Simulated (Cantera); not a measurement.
What does this Cantera script print?

```python
import numpy as np
import cantera as ct

gas = ct.Solution("gri30.yaml")
gas.TPX = 3023, 2666, {'CH4': 0.0042, 'H2': 1, 'O2': 0.013}
reactor = ct.IdealGasConstPressureReactor(gas, energy="off", clone=False)
net = ct.ReactorNet([reactor])
net.rtol, net.atol = 1e-08, 1e-18
show = ['CH4', 'H2', 'O2', 'CH2CO', 'O', 'H2O2', 'CO2']
times = np.geomspace(0.0002, 4, 12)

steps = ct.SolutionArray(gas, extra=["t"])
rows = []
print(f"{'t/s':>10s}{'T/K':>9s}{'P/Pa':>11s}" + "".join(f"{s:>11s}" for s in show))
for t in times:
    while net.time < t:
        t_next = net.step()
        steps.append(gas.state, t=t_next)
    rows.append([np.interp(t, steps.t, y) for y in (steps.T, steps.P, *steps(*show).X.T)])
    print(f"{t:10.3e}{rows[-1][0]:9.1f}{rows[-1][1]:11.4g}" + "".join(f"{x:11.3e}" for x in rows[-1][2:]))
rate = np.gradient(steps.T, steps.t)
print("integrator steps:", len(steps.t))
if steps.T.max() > steps.T[0] + 200:
    print(f"time of steepest temperature rise: {steps.t[rate.argmax()]:.4e} s")
gas.TPX = 3023, 2666, {'CH4': 0.0042, 'H2': 1, 'O2': 0.013}
gas.equilibrate("TP")
print(f"equilibrium (TP): T = {gas.T:.1f} K  " + "  ".join(f"{s} {gas[s].X[0]:.3e}" for s in show))
```

Result:

```
       t/s      T/K       P/Pa        CH4         H2         O2      CH2CO          O       H2O2        CO2
 2.000e-04   3023.0       2666  1.867e-03  9.262e-01  1.908e-04  8.171e-08  1.386e-05  1.756e-08  6.633e-06
 4.921e-04   3023.0       2666  9.602e-04  9.104e-01  2.233e-07  3.682e-07  2.248e-05  5.329e-11  1.860e-06
 1.211e-03   3023.0       2666  2.556e-04  8.906e-01  3.896e-07  5.378e-07  3.992e-05  6.954e-11  5.151e-06
 2.979e-03   3023.0       2666  4.240e-05  8.613e-01  6.560e-07  1.553e-07  7.199e-05  8.155e-11  1.011e-05
 7.329e-03   3023.0       2666  1.196e-08  8.042e-01  1.532e-06  5.659e-11  1.718e-04  1.112e-10  1.144e-05
 1.803e-02   3023.0       2666  2.696e-12  6.953e-01  4.793e-06  9.247e-17  5.358e-04  1.532e-10  1.077e-05
 4.437e-02   3023.0       2666  1.722e-13  5.409e-01  1.392e-05  7.386e-18  1.609e-03  1.614e-10  9.450e-06
 1.092e-01   3023.0       2666  1.982e-14  4.084e-01  2.566e-05  1.071e-18  3.282e-03  1.266e-10  7.779e-06
 2.686e-01   3023.0       2666  9.030e-15  3.606e-01  2.989e-05  5.415e-19  4.087e-03  1.071e-10  7.019e-06
 6.608e-01   3023.0       2666  8.596e-15  3.576e-01  3.013e-05  5.191e-19  4.141e-03  1.058e-10  6.969e-06
 1.626e+00   3023.0       2666  8.596e-15  3.576e-01  3.013e-05  5.191e-19  4.141e-03  1.058e-10  6.969e-06
 4.000e+00   3023.0       2666  8.596e-15  3.576e-01  3.013e-05  5.191e-19  4.141e-03  1.058e-10  6.969e-06
integrator steps: 2039
equilibrium (TP): T = 3023.0 K  CH4 8.838e-15  H2 3.576e-01  O2 3.013e-05  CH2CO 5.290e-19  O 4.141e-03  H2O2 1.058e-10  CO2 6.969e-06
```

Computed with Cantera and GRI-Mech 3.0 (53 species, 325 reactions). Radical loss at walls, strong at low pressure, is not modelled. Above 3000 K some thermodynamic fits are extrapolated.
